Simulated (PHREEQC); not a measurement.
PHREEQC input (ion-association model, phreeqc.dat):

```
SOLUTION 1
  temp 25
  units mol/kgw
  pH 7 charge
  C(4) 0.12
  Na 0.156
  P 0.012
  Cl 0.012
END
```

Output (species under 1e-12 mol/kgw left out):

```
Initial solution 1.

-----------------------------Solution composition------------------------------

	Elements           Molality       Moles

	C(4)              1.200e-01   1.200e-01
	Cl                1.200e-02   1.200e-02
	Na                1.560e-01   1.560e-01
	P                 1.200e-02   1.200e-02

----------------------------Description of solution----------------------------

                                       pH  =   8.023      Charge balance
                                       pe  =   4.000
    Specific Conductance (µS/cm,  25°C)  = 11499
                        Density (g/cm³)  =   1.00635
                               Volume (L)  =   1.00607
                        Activity of water  =   0.995
                 Ionic strength (mol/kgw)  =   1.604e-01
                       Mass of water (kg)  =   1.000e+00
                 Total alkalinity (eq/kg)  =   1.320e-01
                       Total CO2 (mol/kg)  =   1.200e-01
                       Temperature (°C)  =  25.00
                  Electrical balance (eq)  =  -5.358e-13
 Percent error, 100*(Cat-|An|)/(Cat+|An|)  =  -0.00
                               Iterations  =   7
                                  Total H  = 1.111410e+02
                                  Total O  = 5.591248e+01

----------------------------Distribution of species----------------------------

                                               Log       Log       Log    mole V
   Species          Molality    Activity  Molality  Activity     Gamma  cm³/mol

   OH-             1.465e-06   1.061e-06    -5.834    -5.974    -0.140     -3.59
   H+              1.177e-08   9.488e-09    -7.929    -8.023    -0.094      0.00
   H2O             5.551e+01   9.950e-01     1.744    -0.002     0.000     18.07
C(4)          1.200e-01
   HCO3-           1.107e-01   8.410e-02    -0.956    -1.075    -0.119     25.40
   NaHCO3          5.145e-03   5.339e-03    -2.289    -2.273     0.016      1.80
   CO2             1.738e-03   1.803e-03    -2.760    -2.744     0.016     34.43
   CO3-2           1.249e-03   4.157e-04    -2.904    -3.381    -0.478     -3.80
   NaCO3-          1.155e-03   8.738e-04    -2.937    -3.059    -0.121      0.07
   (CO2)2          5.750e-08   5.967e-08    -7.240    -7.224     0.016     68.87
Cl            1.200e-02
   Cl-             1.200e-02   8.784e-03    -1.921    -2.056    -0.136     18.42
Na            1.560e-01
   Na+             1.487e-01   1.129e-01    -0.828    -0.947    -0.120     -0.99
   NaHCO3          5.145e-03   5.339e-03    -2.289    -2.273     0.016      1.80
   NaCO3-          1.155e-03   8.738e-04    -2.937    -3.059    -0.121      0.07
   NaHPO4-         9.654e-04   7.333e-04    -3.015    -3.135    -0.119     45.02
P             1.200e-02
   HPO4-2          1.036e-02   3.331e-03    -1.985    -2.477    -0.493      8.10
   NaHPO4-         9.654e-04   7.333e-04    -3.015    -3.135    -0.119     45.02
   H2PO4-          6.702e-04   5.091e-04    -3.174    -3.293    -0.119     33.74
   PO4-3           2.534e-06   1.583e-07    -5.596    -6.801    -1.204    -20.27
   H3PO4           6.854e-10   7.112e-10    -9.164    -9.148     0.016     47.41

------------------------------Saturation indices-------------------------------

  Phase               SI** log IAP   log K(298 K,   1 atm)

  CO2(g)           -1.28     -2.74   -1.47  CO2
  H2(g)           -24.09    -27.20   -3.10  H2
  H2O(g)           -1.50     -0.00    1.50  H2O
  Halite           -4.57     -3.00    1.57  NaCl
  O2(g)           -35.10    -37.99   -2.89  O2

**For a gas, SI = log10(fugacity). Fugacity = pressure * phi / 1 atm.
  For ideal gases, phi = 1.
```

Precipitation was switched off in this run. Rows of some solids may be left out of the saturation table. The pe isn't typed and stays at its default of 4, so the indices of metals, sulfur and redox gases mean little.
